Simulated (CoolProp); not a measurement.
The fluid at 335.24 K and 3.91 MPa (liquid) is heated at constant pressure to 358.8 K. The same conditions are run with several fluids, on thermodynamics alone (safety and materials aside).

Computed with CoolProp (reference Helmholtz-energy equation of state of each fluid (C3F8 (R218): Lemmon 2006; benzene: Thol 2012; n-perfluoropentane: Gao 2022; R1234yf: Lemmon 2022; R1336mzz(Z): McLinden 2020)).

| fluid | heat (kJ/kg) | final phase | final density (kg/m³) |
|---|---|---|---|
| C3F8 (R218) | ? | supercritical | 818 |
| benzene | ? | liquid | ? |
| n-perfluoropentane | ? | liquid | 1420 |
| R1234yf | ? | liquid | ? |
| R1336mzz(Z) | ? | liquid | 1210 |

Fill in the missing entries.


- C3F8 (R218), heat (kJ/kg): 36.9
- benzene, heat (kJ/kg): 44.2
- benzene, final density (kg/m³): 812
- n-perfluoropentane, heat (kJ/kg): 26.5
- R1234yf, heat (kJ/kg): 39.8
- R1234yf, final density (kg/m³): 824
- R1336mzz(Z), heat (kJ/kg): 30.8
